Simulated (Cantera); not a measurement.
Input (Python, Cantera):

```python
import numpy as np
import cantera as ct

gas = ct.Solution("gri30.yaml")
gas.TPX = 975, 1800000, {'C2H4': 1, 'O2': 3.3, 'N2': 12.4}
reactor = ct.IdealGasConstPressureReactor(gas, energy="on", clone=False)
net = ct.ReactorNet([reactor])
net.rtol, net.atol = 1e-08, 1e-16
show = ['C2H4', 'O2', 'CH2', 'N2O', 'H2', 'NO', 'H2O']
times = np.geomspace(2e-06, 0.3, 10)

steps = ct.SolutionArray(gas, extra=["t"])
rows = []
print(f"{'t/s':>10s}{'T/K':>9s}{'P/Pa':>11s}" + "".join(f"{s:>11s}" for s in show))
for t in times:
    while net.time < t:
        t_next = net.step()
        steps.append(gas.state, t=t_next)
    rows.append([np.interp(t, steps.t, y) for y in (steps.T, steps.P, *steps(*show).X.T)])
    print(f"{t:10.3e}{rows[-1][0]:9.1f}{rows[-1][1]:11.4g}" + "".join(f"{x:11.3e}" for x in rows[-1][2:]))
rate = np.gradient(steps.T, steps.t)
print("integrator steps:", len(steps.t))
if steps.T.max() > steps.T[0] + 200:
    print(f"time of steepest temperature rise: {steps.t[rate.argmax()]:.4e} s")
gas.TPX = 975, 1800000, {'C2H4': 1, 'O2': 3.3, 'N2': 12.4}
gas.equilibrate("HP")
print(f"equilibrium (HP): T = {gas.T:.1f} K  " + "  ".join(f"{s} {gas[s].X[0]:.3e}" for s in show))
```

Output:

```
       t/s      T/K       P/Pa       C2H4         O2        CH2        N2O         H2         NO        H2O
 2.000e-06    975.0    1.8e+06  5.988e-02  1.976e-01  4.001e-29  1.386e-19  6.208e-13  3.028e-31  4.605e-17
 7.519e-06    975.0    1.8e+06  5.988e-02  1.976e-01  2.217e-28  5.212e-19  2.334e-12  1.545e-30  2.780e-16
 2.827e-05    975.0    1.8e+06  5.988e-02  1.976e-01  1.206e-27  1.960e-18  8.774e-12  8.087e-30  1.555e-15
 1.063e-04    975.0    1.8e+06  5.988e-02  1.976e-01  7.537e-27  7.369e-18  3.298e-11  4.974e-29  9.845e-15
 3.995e-04    975.0    1.8e+06  5.988e-02  1.976e-01  6.510e-26  2.777e-17  1.240e-10  4.263e-28  8.598e-14
 1.502e-03    975.0    1.8e+06  5.988e-02  1.976e-01  5.501e-25  1.063e-16  4.662e-10  3.603e-27  7.319e-13
 5.646e-03    975.0    1.8e+06  5.988e-02  1.976e-01  3.750e-24  4.491e-16  1.753e-09  2.463e-26  5.010e-12
 2.123e-02    975.0    1.8e+06  5.988e-02  1.976e-01  5.160e-23  3.606e-15  6.589e-09  3.366e-25  6.843e-11
 7.980e-02   2732.8    1.8e+06  2.256e-23  2.088e-02  4.302e-15  2.312e-06  3.030e-03  1.016e-02  1.106e-01
 3.000e-01   2732.8    1.8e+06  2.256e-23  2.088e-02  4.302e-15  2.312e-06  3.030e-03  1.016e-02  1.106e-01
integrator steps: 2444
time of steepest temperature rise: 5.4180e-02 s
equilibrium (HP): T = 2732.8 K  C2H4 2.528e-23  O2 2.088e-02  CH2 5.130e-15  N2O 2.312e-06  H2 3.030e-03  NO 1.016e-02  H2O 1.106e-01
```

Cantera simulation using GRI-Mech 3.0 (53 species, 325 reactions); the numbers are that mechanism's predictions, not measurements. GRI-Mech 3.0 was tuned for natural gas; its chemistry of ethylene as a main component is partial and can be far from experiment. The pressure lies above the range GRI-Mech 3.0 was tuned for (to about 10 atm). Below about 1000 K GRI-Mech 3.0 lacks low-temperature oxidation paths.
